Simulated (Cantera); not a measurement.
# Carbon deposition, reforming and gasification: CH₃OH + NH₃

Input: 1 mol CH₃OH, 0.47 mol NH₃, at 63.0 bar.

These are equilibrium values from Cantera (NASA tables, ideal gas, pure condensed phases), not measurements of a reactor. Candidate condensed phases: C, C₆H₆, C₇H₈, C₈H₁₈, H₂O; 136 gas species. The ideal-gas law is rough above about 30 bar. Equilibrium is a limit: real reactors are often held back by kinetics, nucleation or transport.

| T (°C) | x H₂ | x CO | x N₂ | x CH₄ | x H₂O | x CO₂ | x HCN | x NH₃ |
|---|---|---|---|---|---|---|---|---|
| 1150 | 0.609 | 0.221 | 0.0655 | 0.0519 | 0.0448 | 0.00719 | 6.95e-5 | 0.000606 |
| 1200 | 0.627 | 0.229 | 0.0641 | 0.0397 | 0.0347 | 0.00513 | 9.53e-5 | 0.000532 |
| 1250 | 0.640 | 0.235 | 0.0630 | 0.0305 | 0.0270 | 0.00369 | 0.000128 | 0.000469 |
| 1300 | 0.650 | 0.239 | 0.0622 | 0.0236 | 0.0211 | 0.00269 | 0.000168 | 0.000414 |
| 1350 | 0.658 | 0.243 | 0.0616 | 0.0184 | 0.0167 | 0.00199 | 0.000216 | 0.000367 |
| 1400 | 0.664 | 0.245 | 0.0611 | 0.0145 | 0.0134 | 0.00149 | 0.000274 | 0.000327 |
| 1450 | 0.668 | 0.247 | 0.0607 | 0.0115 | 0.0108 | 0.00114 | 0.000341 | 0.000293 |
| 1500 | 0.672 | 0.248 | 0.0604 | 0.00925 | 0.00888 | 0.000883 | 0.000418 | 0.000263 |
| 1550 | 0.674 | 0.249 | 0.0602 | 0.00747 | 0.00738 | 0.000697 | 0.000505 | 0.000238 |
| 1600 | 0.676 | 0.250 | 0.0600 | 0.00606 | 0.00622 | 0.000560 | 0.000600 | 0.000217 |
| 1650 | 0.678 | 0.250 | 0.0598 | 0.00493 | 0.00532 | 0.000457 | 0.000702 | 0.000198 |
| 1700 | 0.679 | 0.251 | 0.0597 | 0.00402 | 0.00462 | 0.000381 | 0.000808 | 0.000181 |
x: gas mole fraction; nothing condenses.

From 1150 °C to 1700 °C nothing is condensed. The main C-bearing gas is CO throughout.
